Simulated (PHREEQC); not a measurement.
Part of a PHREEQC output (ion-association model, wateq4f.dat) (species under 1e-09 mol/kgw left out):

```
Initial solution 1.

-----------------------------Solution composition------------------------------

	Elements           Molality       Moles

	B                 3.000e-03   3.000e-03
	F                 2.220e-02   2.220e-02
	N(-3)             2.600e-03   2.600e-03
	S(-2)             2.600e-03   2.600e-03
	Si                3.700e-03   3.700e-03

----------------------------Description of solution----------------------------

                                       pH  =   2.505      Charge balance
                                       pe  =   4.000
                        Activity of water  =   1.000
                 Ionic strength (mol/kgw)  =   8.008e-03
                       Mass of water (kg)  =   1.000e+00
                 Total alkalinity (eq/kg)  =  -1.960e-02
                       Temperature (°C)  =  50.00
                  Electrical balance (eq)  =  -3.071e-14
 Percent error, 100*(Cat-|An|)/(Cat+|An|)  =  -0.00
                               Iterations  =   8
                                  Total H  = 1.110481e+02
                                  Total O  = 5.551837e+01

----------------------------Distribution of species----------------------------

                                               Log       Log       Log    mole V
   Species          Molality    Activity  Molality  Activity     Gamma  cm³/mol

   H+              3.410e-03   3.126e-03    -2.467    -2.505    -0.038      0.00
   H2O             5.551e+01   9.997e-01     1.744    -0.000     0.000     18.23
B             3.000e-03
   H3BO3           1.660e-03   1.663e-03    -2.780    -2.779     0.001     (0)
   BF4-            1.084e-03   9.787e-04    -2.965    -3.009    -0.045     (0)
   BF3OH-          1.465e-04   1.322e-04    -3.834    -3.879    -0.045     (0)
   BF2(OH)2-       1.088e-04   9.823e-05    -3.963    -4.008    -0.045     (0)
   BF(OH)3-        5.591e-07   5.046e-07    -6.253    -6.297    -0.045     (0)
F             2.220e-02
   HF              4.490e-03   4.499e-03    -2.348    -2.347     0.001     (0)
   SiF6-2          1.998e-03   1.361e-03    -2.699    -2.866    -0.167     (0)
   BF4-            1.084e-03   9.787e-04    -2.965    -3.009    -0.045     (0)
   F-              6.615e-04   5.987e-04    -3.179    -3.223    -0.043     (0)
   BF3OH-          1.465e-04   1.322e-04    -3.834    -3.879    -0.045     (0)
   BF2(OH)2-       1.088e-04   9.823e-05    -3.963    -4.008    -0.045     (0)
   H2F2            2.050e-05   2.054e-05    -4.688    -4.687     0.001     (0)
   HF2-            1.291e-05   1.168e-05    -4.889    -4.932    -0.043     (0)
   BF(OH)3-        5.591e-07   5.046e-07    -6.253    -6.297    -0.045     (0)
N(-3)         2.600e-03
   NH4+            2.600e-03   2.357e-03    -2.585    -2.628    -0.043     (0)
   NH3             2.179e-09   2.179e-09    -8.662    -8.662     0.000     (0)
S(-2)         2.600e-03
   H2S             2.600e-03   2.605e-03    -2.585    -2.584     0.001     (0)
   HS-             1.891e-07   1.711e-07    -6.723    -6.767    -0.043     (0)
Si            3.700e-03
   SiF6-2          1.998e-03   1.361e-03    -2.699    -2.866    -0.167     (0)
   H4SiO4          1.702e-03   1.705e-03    -2.769    -2.768     0.001     (0)

------------------------------Saturation indices-------------------------------

  Phase               SI** log IAP   log K(323 K,   1 atm)

  Chalcedony        0.52     -2.77   -3.28  SiO2
  Cristobalite      0.51     -2.77   -3.28  SiO2
  H2(g)           -13.01    -16.26   -3.25  H2
  H2O(g)           -0.91     -0.00    0.91  H2O
  H2S(g)           -1.33     -2.58   -1.26  H2S
  NH3(g)           -9.97     -8.66    1.31  NH3
  O2(g)           -49.39    -52.42   -3.03  O2
  Quartz            0.87     -2.77   -3.64  SiO2
  Silicagel        -0.00     -2.77   -2.77  SiO2
  SiO2(a)          -0.25     -2.77   -2.52  SiO2
  Sulfur            6.08     -8.49  -14.58  S

**For a gas, SI = log10(fugacity). Fugacity = pressure * phi / 1 atm.
  For ideal gases, phi = 1.
```

**Question.** What share of the Si does its main species hold, and what mean charge does dissolved Si carry?

**Answer.** SiF6-2 holds 54 % of the Si; over all its species the charge per Si is -1.08.

Precipitation was switched off in this run. Saturation is exceeded, for instance for Quartz (slow to form), Chalcedony (slow to form); the values hold only as long as no solid forms. Complexes and solids missing from the database can't appear. Constants without temperature data keep their 25 °C values here. SiF6-2 is the database's only silicon fluoride. Real BF4- forms and hydrolyses slowly; the run takes it at equilibrium. The polysulfide entries of wateq4f.dat were taken out for this run. Rows of some solids may be left out of the saturation table. The pe isn't typed and stays at its default of 4, so the indices of metals, sulfur and redox gases mean little. Solids whose constants lack an enthalpy keep their 25 °C log K in the table.
